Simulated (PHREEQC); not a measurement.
Solution (76 °C): 28 mmol/kgw NH4Cl, 62 mmol/kgw KCl, 1.4 mmol/kgw PbCl2 and 1.6 mmol/kgw FeSO4. Closed to the air; pH follows from the charge balance.

All values are PHREEQC results (ion-association model, wateq4f.dat), not measurements.

Task: Give the saturation index SI = log(IAP/K) of Cotunnite (PbCl2), Larnakite (PbO:PbSO4), before anything precipitates. Which could form?

Result: Cotunnite -2.16; Larnakite -0.76. All of them are undersaturated. (pH 4.86.)

At this temperature some constants are extrapolated from 25 °C, and those without enthalpy data are left unchanged.
